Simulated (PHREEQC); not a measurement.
# Brine: an equilibrium model

A solution holds 4.8 mol/kgw NaCl and 0.015 mol/kgw K2SO4, at 25 °C. Closed to the air; pH follows from the charge balance.

Computed with PHREEQC (Pitzer model, pitzer.dat).

**Question.** Give the saturation index SI = log(IAP/K) of Arcanite (K2SO4), Sylvite (KCl), Halite (NaCl), Thenardite (Na2SO4), Mirabilite (Na2SO4:10H2O), before anything precipitates. Which could form?

**Answer.** Arcanite -5.26; Sylvite -2.11; Halite -0.36; Thenardite -1.98; Mirabilite -1.93. All of them are undersaturated.

A positive SI says that a solid can form, not how fast.
